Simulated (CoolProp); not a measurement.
Diethyl ether at 298.15 K and 2.44 MPa is throttled through a valve to 0.941 MPa with no heat exchange. Each further row changes one setting.

Values from CoolProp's reference Helmholtz-energy equation of state, Thol 2014.

| case | temperature change (K) | final density (kg/m³) |
|---|---|---|
| as stated | ___ | 709 |
| outlet pressure 0.282 MPa | +0.7 | ___ |
| outlet pressure 1.22 MPa | ___ | 709 |

Task: What belongs in the gaps?

Result: 
- as stated, temperature change (K): +0.5
- outlet pressure 0.282 MPa, final density (kg/m³): 707
- outlet pressure 1.22 MPa, temperature change (K): +0.4
